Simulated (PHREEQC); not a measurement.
Brine

Solution (26 °C): 1.8 mol NaBr, 0.27 mol K2SO4 and 2.1 mol NaCl per kg of water. Closed to the air; pH follows from the charge balance.

The numbers come from PHREEQC with the Pitzer model, pitzer.dat.

### Question
Give the saturation index SI = log(IAP/K) of Glaserite (NaK3(SO4)2), Mirabilite (Na2SO4:10H2O), Arcanite (K2SO4), Halite (NaCl), before anything precipitates. Which could form?

### Answer
Glaserite -1.96; Mirabilite -0.83; Arcanite -1.54; Halite -0.88. All of them are undersaturated.
